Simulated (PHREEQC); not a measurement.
Part of a PHREEQC output (ion-association model, phreeqc.dat) (species under 1e-09 mol/kgw left out):

```
Initial solution 1.

-----------------------------Solution composition------------------------------

	Elements           Molality       Moles

	B                 7.228e-06   7.228e-06
	Ca                1.625e-03   1.625e-03
	Cl                2.060e-03   2.060e-03
	K                 1.113e-04   1.113e-04
	Li                3.259e-06   3.259e-06
	Mg                9.712e-04   9.712e-04
	Na                1.776e-03   1.776e-03
	S(6)              2.812e-03   2.812e-03

----------------------------Description of solution----------------------------

                                       pH  =   3.650
                                       pe  =  10.600
    Specific Conductance (µS/cm,  20°C)  = 763
                        Density (g/cm³)  =   0.99865
                               Volume (L)  =   1.00183
                        Activity of water  =   1.000
                 Ionic strength (mol/kgw)  =   1.119e-02
                       Mass of water (kg)  =   1.000e+00
                 Total alkalinity (eq/kg)  =  -2.799e-04
                       Temperature (°C)  =  20.00
                  Electrical balance (eq)  =  -3.215e-04
 Percent error, 100*(Cat-|An|)/(Cat+|An|)  =  -2.42
                               Iterations  =   4
                                  Total H  = 1.110127e+02
                                  Total O  = 5.551749e+01

----------------------------Distribution of species----------------------------

                                               Log       Log       Log    mole V
   Species          Molality    Activity  Molality  Activity     Gamma  cm³/mol

   H+              2.459e-04   2.239e-04    -3.609    -3.650    -0.041      0.00
   H2O             5.551e+01   9.998e-01     1.744    -0.000     0.000     18.05
B             7.228e-06
   H3BO3           7.228e-06   7.247e-06    -5.141    -5.140     0.001     38.83
Ca            1.625e-03
   Ca+2            1.384e-03   9.131e-04    -2.859    -3.039    -0.181    -17.98
   CaSO4           2.408e-04   2.415e-04    -3.618    -3.617     0.001      7.30
   CaHSO4+         3.694e-07   3.317e-07    -6.433    -6.479    -0.047     (0)
Cl            2.060e-03
   Cl-             2.060e-03   1.847e-03    -2.686    -2.733    -0.047     17.97
K             1.113e-04
   K+              1.102e-04   9.878e-05    -3.958    -4.005    -0.048      8.90
   KSO4-           1.089e-06   9.813e-07    -5.963    -6.008    -0.045     34.03
Li            3.259e-06
   Li+             3.237e-06   2.923e-06    -5.490    -5.534    -0.044     -1.20
   LiSO4-          2.189e-08   1.971e-08    -7.660    -7.705    -0.046     (0)
Mg            9.712e-04
   Mg+2            8.023e-04   5.331e-04    -3.096    -3.273    -0.178    -21.42
   MgSO4           1.689e-04   1.694e-04    -3.772    -3.771     0.001      5.63
Na            1.776e-03
   Na+             1.762e-03   1.585e-03    -2.754    -2.800    -0.046     -1.65
   NaSO4-          1.319e-05   1.189e-05    -4.880    -4.925    -0.045     14.50
S(6)          2.812e-03
   SO4-2           2.354e-03   1.545e-03    -2.628    -2.811    -0.183     14.06
   CaSO4           2.408e-04   2.415e-04    -3.618    -3.617     0.001      7.30
   MgSO4           1.689e-04   1.694e-04    -3.772    -3.771     0.001      5.63
   HSO4-           3.365e-05   3.022e-05    -4.473    -4.520    -0.047     39.97
   NaSO4-          1.319e-05   1.189e-05    -4.880    -4.925    -0.045     14.50
   KSO4-           1.089e-06   9.813e-07    -5.963    -6.008    -0.045     34.03
   CaHSO4+         3.694e-07   3.317e-07    -6.433    -6.479    -0.047     (0)
   LiSO4-          2.189e-08   1.971e-08    -7.660    -7.705    -0.046     (0)

------------------------------Saturation indices-------------------------------

  Phase               SI** log IAP   log K(293 K,   1 atm)

  Gypsum           -1.27     -5.85   -4.58  CaSO4:2H2O
  H2(g)           -28.54    -31.63   -3.09  H2
  H2O(g)           -1.63     -0.00    1.63  H2O
  Halite           -7.10     -5.53    1.57  NaCl
  O2(g)           -27.91    -30.77   -2.85  O2
  Sylvite          -7.61     -6.74    0.87  KCl

**For a gas, SI = log10(fugacity). Fugacity = pressure * phi / 1 atm.
  For ideal gases, phi = 1.
```

Question: What share of the Mg does its main species hold, and what mean charge does dissolved Mg carry?

Answer: Mg+2 holds 83 % of the Mg; over all its species the charge per Mg is 1.65.

This is a speciation only: nothing precipitates in the calculation. Rows of some solids may be left out of the saturation table.
